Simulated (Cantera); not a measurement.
Cantera run:

```python
import numpy as np
import cantera as ct

gas_names = """
    O3
""".split()
cond_names = """
    Ti3O5(a) Ti3O5(b) Ti3O5(L) Ti(a) Ti(b) Ti(L)
""".split()


# ... load() reads the species with a 1 bar reference pressure and builds the phases ...
species = {s.name: s for s in load("nasa_gas.yaml", gas_names) + load("nasa_condensed.yaml", cond_names)}
# Each term lists the table entries of one substance; the one whose range holds T is used.
reactions = {
    '3 Ti3O5 = 9 Ti + 5 O3(g)':
        [(-3, ['Ti3O5(a)', 'Ti3O5(b)', 'Ti3O5(L)']), (9, ['Ti(a)', 'Ti(b)', 'Ti(L)']), (5, ['O3'])],
}


def pick(names, T):
    return next(species[n] for n in names if species[n].thermo.min_temp <= T <= species[n].thermo.max_temp)


results = []
for label, terms in reactions.items():
    print(label)
    print("     T/K   dH/kJ  dS/(J/K)   dG/kJ   log10 K")
    for T in [300, 1973, 2123, 2273, 2423, 2573, 2723, 2873]:
        used = [(nu, pick(names, T)) for nu, names in terms]
        dH = sum(nu * s.thermo.h(T) for nu, s in used) / 1e6
        dS = sum(nu * s.thermo.s(T) for nu, s in used) / 1e3
        dG = dH - T * dS / 1e3
        logK = -dG * 1e6 / (ct.gas_constant * T * np.log(10))
        results.append((label, T, dH, dS, dG, logK, [s.name for _, s in used]))
        print(f"{T:8g} {dH:8.1f} {dS:8.1f} {dG:8.1f} {logK:8.2f}")
```

Output:

```
3 Ti3O5 = 9 Ti + 5 O3(g)
     T/K   dH/kJ  dS/(J/K)   dG/kJ   log10 K
     300   8086.5   1083.2   7761.6 -1351.38
    1973   8081.8    954.0   6199.6  -164.13
    2123   7564.0    701.4   6074.9  -149.47
    2273   7561.7    700.3   5969.8  -137.19
    2423   7562.0    700.4   5864.8  -126.43
    2573   7564.8    701.6   5759.6  -116.92
    2723   7570.1    703.6   5654.3  -108.46
    2873   7577.5    706.2   5548.5  -100.88
```

Cantera with NASA thermochemical tables; ideal gases at 1 bar, condensed phases pure. Condensed species are held in their standard states even where they would react or evaporate.
